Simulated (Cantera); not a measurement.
An adiabatic, constant-volume homogeneous reactor starts with C3H8 : O2 : N2 = 1 : 8.93 : 33.6 (molar parts), at 1150 K and 110000 Pa. Integrator tolerance rtol = 1e-08.

Computed with Cantera and GRI-Mech 3.0 (53 species, 325 reactions). GRI-Mech 3.0 was tuned for natural gas; its chemistry of propane as a main component is partial and can be far from experiment.

Problem. What does this change do: O2 8.93 to 2.7 parts?

Solution. 
```csv
quantity,before,after
time of steepest temperature rise,15.3 ms,36.0 ms
temperature at 0.600 s,2507 K,1919 K
equilibrium temperature,2507 K,1919 K
x(C3H8) at 0.600 s,<1e-12 (gas-phase equilibrium <1e-12),<1e-12 (gas-phase equilibrium <1e-12)
x(O2) at 0.600 s,0.0805 (gas-phase equilibrium 0.0805),9.32e-9 (gas-phase equilibrium 9.34e-9)
x(CO) at 0.600 s,0.00531 (gas-phase equilibrium 0.00531),0.0612 (gas-phase equilibrium 0.0612)
x(C2H4) at 0.600 s,<1e-12 (gas-phase equilibrium <1e-12),<1e-12 (gas-phase equilibrium <1e-12)
x(CH2CO) at 0.600 s,<1e-12 (gas-phase equilibrium <1e-12),<1e-12 (gas-phase equilibrium <1e-12)
x(H2O2) at 0.600 s,2.66e-7 (gas-phase equilibrium 2.66e-7),8.88e-12 (gas-phase equilibrium 8.89e-12)
```

Problem. What does this change do: initial temperature 1150 to 1425 K?

Solution. 
```csv
quantity,before,after
time of steepest temperature rise,15.3 ms,0.142 ms
temperature at 0.600 s,2507 K,2644 K
equilibrium temperature,2507 K,2644 K
x(C3H8) at 0.600 s,<1e-12 (gas-phase equilibrium <1e-12),<1e-12 (gas-phase equilibrium <1e-12)
x(O2) at 0.600 s,0.0805 (gas-phase equilibrium 0.0805),0.0791 (gas-phase equilibrium 0.0791)
x(CO) at 0.600 s,0.00531 (gas-phase equilibrium 0.00531),0.0104 (gas-phase equilibrium 0.0104)
x(C2H4) at 0.600 s,<1e-12 (gas-phase equilibrium <1e-12),<1e-12 (gas-phase equilibrium <1e-12)
x(CH2CO) at 0.600 s,<1e-12 (gas-phase equilibrium <1e-12),<1e-12 (gas-phase equilibrium <1e-12)
x(H2O2) at 0.600 s,2.66e-7 (gas-phase equilibrium 2.66e-7),3.06e-7 (gas-phase equilibrium 3.06e-7)
```
